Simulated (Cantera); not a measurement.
What does this Cantera script print?

```python
import numpy as np
import cantera as ct

gas_names = [...]  # 136 gases of nasa_gas.yaml made of C, H, N, O
cond_names = """
    C(gr) C6H6(L) C7H8(L) C8H18(L),n-octa H2O(s) H2O(L)
""".split()


# ... load() reads the species with a 1 bar reference pressure and builds the phases ...
atoms = {
    'C2H6': {'C': 2, 'H': 6},
    'O2': {'O': 2},
    'N2': {'N': 2},
}
top_T = {'C(gr)': 4500}  # K; cautious upper limits of use, not melting points


# ... equilibrate(T, P, feed) seeds the gas with the atoms and calls Mixture.equilibrate('TP', solver="vcs", rtol=1e-11, max_steps=5000) ...
results = []
feed = {'C2H6': 1, 'O2': 0.19, 'N2': 16}  # mol
T = 1725  # K
for P in [10, 100, 1000, 10000, 100000, 1000000, 10000000]:
    mix = equilibrate(T, P, feed)
    results.append((T, P, feed, dict(zip(mix.species_names, mix.species_moles))))

top = {s: max(r[3][s] / sum(r[3][g] for g in gas_names) for r in results) for s in gas_names}
cols = sorted((s for s in top if top[s] > 0.001), key=lambda s: -top[s])[:8]
seen = [c for c in cond_names if any(r[3].get(c, 0) > 1e-12 for r in results)]
print("log10 of partial pressures in bar; condensed amounts in mol")
print(f"{'P/Pa':>10s}" + "".join(f"{s[:9]:>10s}" for s in cols + seen))
for T, P, feed, n in results:
    ng = sum(n[g] for g in gas_names)
    print(f"{P:10.4g}" + "".join(f"{np.log10(max(n[s] / ng * P / 1e5, 1e-99)):10.3f}" for s in cols)
          + "".join(f"{n.get(c, 0):10.4g}" for c in seen))
```

Output:

```
log10 of partial pressures in bar; condensed amounts in mol
      P/Pa        N2        H2        CO         H       CH4       HCN     C(gr)
        10    -4.085    -4.824    -5.709    -6.143   -12.649    -6.832      1.59
       100    -3.084    -3.816    -4.708    -5.639   -10.633    -5.828      1.59
      1000    -2.084    -2.814    -3.708    -5.138    -8.628    -4.826      1.59
     1e+04    -1.084    -1.813    -2.708    -4.638    -6.626    -3.826      1.59
     1e+05    -0.084    -0.813    -1.708    -4.137    -4.626    -2.826     1.589
     1e+06     0.916     0.186    -0.708    -3.638    -2.628    -1.826     1.585
     1e+07     1.917     1.175     0.291    -3.144    -0.651    -0.832     1.549
```

Cantera equilibrium calculation (NASA polynomials, part measured and part estimated; ideal gas, pure solids and liquids). The ideal-gas law is rough above about 30 bar.
